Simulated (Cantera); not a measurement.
Cantera with NASA thermochemical tables; ideal gases at 1 bar, condensed phases pure. Values are per mole of reaction as written; species without (g) are pure solids or liquids, kept so even where they would boil at 1 bar.

Problem. Between 1300 and 1475 K, where is each reaction favourable under standard conditions?
- 3 Cl₂(g) + 2 BN ⇌ 2 BCl₃(g) + N₂(g)
- 3 Cl(g) + BN ⇌ BCl₃(g) + N(g)

Solution. 
- 3 Cl₂(g) + 2 BN ⇌ 2 BCl₃(g) + N₂(g): ΔG° is -402 kJ at 1300 K and -415 kJ at 1475 K; it stays negative (K > 1). ΔH° is -309 kJ and ΔS° 72 J/K at 1475 K.
- 3 Cl(g) + BN ⇌ BCl₃(g) + N(g): ΔG° is 49 kJ at 1300 K and 63 kJ at 1475 K; it stays positive (K < 1). ΔH° is -54 kJ and ΔS° -79 J/K at 1475 K.
